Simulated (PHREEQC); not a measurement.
**Brine (model solution)**

Make-up at 25 °C: 0.86 mol KCl and 0.018 mol H3BO3 per kg of water. Closed to the air; pH follows from the charge balance.

Equilibrium calculation in PHREEQC: Pitzer model, pitzer.dat.

Give the saturation index SI = log(IAP/K) of Sylvite (KCl), Boric_acid,s (B(OH)3), before anything precipitates. Which could form?

Sylvite -1.46; Boric_acid,s -1.75. All of them are undersaturated. (pH 5.42.)
